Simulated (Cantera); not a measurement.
An adiabatic, constant-volume homogeneous reactor starts with C₂H₄ : O₂ : N₂ = 1 : 1.58 : 5.94 (molar parts), at 1450 K and 1.80 bar. Integrator tolerance rtol = 1e-08.

Detailed kinetics in Cantera: GRI-Mech 3.0 (53 species, 325 reactions). GRI-Mech 3.0 was tuned for natural gas; its chemistry of ethylene as a main component is partial and can be far from experiment. Above 3000 K some thermodynamic fits are extrapolated.

**Question.** What does this change do: pressure from 1.80 bar to 7.20 bar?

**Answer.** 
| quantity | before | after |
|---|---|---|
| time of steepest temperature rise | 21.9 µs | 8.92 µs |
| temperature at 1.00 s | 3059 K | 3164 K |
| equilibrium temperature | 3059 K | 3164 K |
| x(C₂H₄) at 1.00 s | <1e-12 (gas-phase equilibrium <1e-12) | <1e-12 (gas-phase equilibrium <1e-12) |
| x(O₂) at 1.00 s | 0.000471 (gas-phase equilibrium 0.000471) | 0.000232 (gas-phase equilibrium 0.000232) |
| x(HCO) at 1.00 s | 1.61e-6 (gas-phase equilibrium 1.61e-6) | 4.05e-6 (gas-phase equilibrium 4.05e-6) |
| x(NO) at 1.00 s | 0.00209 (gas-phase equilibrium 0.00209) | 0.00166 (gas-phase equilibrium 0.00166) |
| x(C₂H₂) at 1.00 s | <1e-12 (gas-phase equilibrium <1e-12) | 6.08e-12 (gas-phase equilibrium 6.47e-12) |
| x(H₂O) at 1.00 s | 0.0818 (gas-phase equilibrium 0.0818) | 0.0862 (gas-phase equilibrium 0.0862) |
| x(O) at 1.00 s | 0.00142 (gas-phase equilibrium 0.00142) | 0.000686 (gas-phase equilibrium 0.000686) |
